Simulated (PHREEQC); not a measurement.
Part of a PHREEQC output (ion-association model, phreeqc.dat) (species under 1e-09 mol/kgw left out):

```
Initial solution 1.

-----------------------------Solution composition------------------------------

	Elements           Molality       Moles

	B                 1.360e-04   1.360e-04
	Ca                7.410e-04   7.410e-04
	Cl                7.524e-03   7.524e-03  Charge balance
	Cu(2)             3.415e-04   3.415e-04
	K                 4.092e-03   4.092e-03
	Mg                4.401e-03   4.401e-03
	Na                1.192e-02   1.192e-02
	S(6)              1.353e-02   1.353e-02
	Sr                6.711e-05   6.711e-05

----------------------------Description of solution----------------------------

                                       pH  =   2.340
                                       pe  =   8.100
    Specific Conductance (µS/cm,  20°C)  = 3981
                        Density (g/cm³)  =   1.00006
                               Volume (L)  =   1.00212
                        Activity of water  =   0.999
                 Ionic strength (mol/kgw)  =   4.164e-02
                       Mass of water (kg)  =   1.000e+00
                 Total alkalinity (eq/kg)  =  -7.477e-03
                       Temperature (°C)  =  20.00
                  Electrical balance (eq)  =  -4.380e-16
 Percent error, 100*(Cat-|An|)/(Cat+|An|)  =  -0.00
                               Iterations  =   9
                                  Total H  = 1.110203e+02
                                  Total O  = 5.556076e+01

----------------------------Distribution of species----------------------------

                                               Log       Log       Log    mole V
   Species          Molality    Activity  Molality  Activity     Gamma  cm³/mol

   H+              5.302e-03   4.571e-03    -2.276    -2.340    -0.064      0.00
   H2O             5.551e+01   9.992e-01     1.744    -0.000     0.000     18.05
B             1.360e-04
   H3BO3           1.360e-04   1.373e-04    -3.867    -3.862     0.004     38.83
Ca            7.410e-04
   Ca+2            5.312e-04   2.647e-04    -3.275    -3.577    -0.303    -17.75
   CaSO4           2.030e-04   2.049e-04    -3.693    -3.688     0.004      7.30
   CaHSO4+         6.901e-06   5.748e-06    -5.161    -5.240    -0.079     (0)
Cl            7.524e-03
   Cl-             7.522e-03   6.223e-03    -2.124    -2.206    -0.082     18.06
   CuCl+           1.874e-06   1.554e-06    -5.727    -5.809    -0.081      2.19
   CuCl2           4.868e-09   4.915e-09    -8.313    -8.308     0.004     24.79
Cu(2)         3.415e-04
   Cu+2            2.345e-04   1.190e-04    -3.630    -3.924    -0.295    -26.14
   CuSO4           1.051e-04   1.061e-04    -3.978    -3.974     0.004     12.42
   CuCl+           1.874e-06   1.554e-06    -5.727    -5.809    -0.081      2.19
   CuCl2           4.868e-09   4.915e-09    -8.313    -8.308     0.004     24.79
K             4.092e-03
   K+              3.978e-03   3.286e-03    -2.400    -2.483    -0.083      8.98
   KSO4-           1.138e-04   9.556e-05    -3.944    -4.020    -0.076     34.12
Mg            4.401e-03
   Mg+2            2.997e-03   1.525e-03    -2.523    -2.817    -0.293    -21.19
   MgSO4           1.404e-03   1.418e-03    -2.852    -2.848     0.004      5.63
Na            1.192e-02
   Na+             1.166e-02   9.753e-03    -1.933    -2.011    -0.078     -1.52
   NaSO4-          2.549e-04   2.141e-04    -3.594    -3.669    -0.076     15.37
S(6)          1.353e-02
   SO4-2           9.256e-03   4.523e-03    -2.034    -2.345    -0.311     14.42
   HSO4-           2.169e-03   1.806e-03    -2.664    -2.743    -0.079     40.06
   MgSO4           1.404e-03   1.418e-03    -2.852    -2.848     0.004      5.63
   NaSO4-          2.549e-04   2.141e-04    -3.594    -3.669    -0.076     15.37
   CaSO4           2.030e-04   2.049e-04    -3.693    -3.688     0.004      7.30
   KSO4-           1.138e-04   9.556e-05    -3.944    -4.020    -0.076     34.12
   CuSO4           1.051e-04   1.061e-04    -3.978    -3.974     0.004     12.42
   SrSO4           1.958e-05   1.977e-05    -4.708    -4.704     0.004     24.04
   CaHSO4+         6.901e-06   5.748e-06    -5.161    -5.240    -0.079     (0)
Sr            6.711e-05
   Sr+2            4.753e-05   2.380e-05    -4.323    -4.623    -0.300    -17.24
   SrSO4           1.958e-05   1.977e-05    -4.708    -4.704     0.004     24.04

------------------------------Saturation indices-------------------------------

  Phase               SI** log IAP   log K(293 K,   1 atm)

  Celestite        -0.34     -6.97   -6.63  SrSO4
  Gypsum           -1.34     -5.92   -4.58  CaSO4:2H2O
  H2(g)           -20.92    -24.01   -3.09  H2
  H2O(g)           -1.63     -0.00    1.63  H2O
  Halite           -5.78     -4.22    1.57  NaCl
  O2(g)           -43.15    -46.01   -2.85  O2
  Sylvite          -5.56     -4.69    0.87  KCl

**For a gas, SI = log10(fugacity). Fugacity = pressure * phi / 1 atm.
  For ideal gases, phi = 1.
```

Question: What share of the S does its main species hold, and what mean charge does dissolved S carry?

Answer: SO4-2 holds 68 % of the S; over all its species the charge per S is -1.56.

Precipitation was switched off in this run. Rows of some solids may be left out of the saturation table.
